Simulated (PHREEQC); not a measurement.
Predominance of Mn at 25 °C: total Mn 1e-05 mol/kgw, in an inert sodium salt; pH is set by adding NaOH or an inert acid, and the ionic strength runs from 0.010 to 0.15 mol/kgw over the map. No CO2 enters from the air. The second axis is pe, inside the stability field of water, with full redox equilibrium. Only these solids could form: Pyrochroite, Pyrolusite, Manganite, Hausmannite, Bixbyite.  Each point names the form that holds most of the Mn.

Equilibrium calculation in PHREEQC: ion-association model, wateq4f.dat.

Problem. At pe = -9, how does the predominant form change with pH (grid from 10 to 13, step 1)?

Solution. Mn+2 at pH 10; Pyrochroite (solid) at pH 11 to 13.

Problem. At pe = -2, how does the predominant form change with pH (grid from 3 to 13, step 1)?

Solution. Mn+2 at pH 3 to 10; Hausmannite (solid) at pH 11 to 13.

Phases and species missing from the database can't appear, and slow reactions may keep a real system off this map.
